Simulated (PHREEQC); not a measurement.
1.9 g of hydrous ferric oxide (600 m²/g; 0.2 weak and 0.005 strong sites per Fe, Dzombak-Morel constants, diffuse double layer) in 1 kg of water with 0.01 mol/kgw of an inert sodium salt and 0.0078 mmol/kgw MnCl2, 0.12 mmol/kgw CuCl2 and 0.24 mmol/kgw Ag2SO4, at 25 °C; the pH is set by adding NaOH or the inert anion's acid. No oxygen is let in. The system is closed to CO2. Precipitation was switched off in this run.

Computed with PHREEQC (ion-association model, wateq4f.dat).

### Question
Predict Ag sorbed (%) at pH = 7, 9.67, 11.

### Answer
| pH | Ag sorbed (%) |
|---|---|
| 7 | 26.5 |
| 9.67 | 98.2 |
| 11 | 99.9 |

Along this series the solution becomes supersaturated in solids that the run did not let form, among them Cerargyrite. The database's constant for dissolved Cu(OH)2 is higher than later reviews accept. The oxide is taken as insoluble; below pH 4 it would dissolve.
